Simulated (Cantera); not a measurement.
# Ignition delay

Mixture: 5.17 % C2H4, 19.9 % O2, 74.9 % N2, equivalence ratio 0.78, at 5.60 bar, adiabatic and at constant pressure. Ignition delay is the time to a rise of 400 K.

Detailed kinetics in Cantera: GRI-Mech 3.0 (53 species, 325 reactions). GRI-Mech 3.0 was tuned for natural gas; its chemistry of ethylene as a main component is partial and can be far from experiment.

```csv
T0 (K),delay (ms)
1175,1.43
1275,0.130
1375,0.0233
1475,0.00997
1575,0.00582
1675,0.00389
```

| Item | Result |
|---|---|
| apparent activation energy between 1475 and 1675 K | 97 kJ/mol |
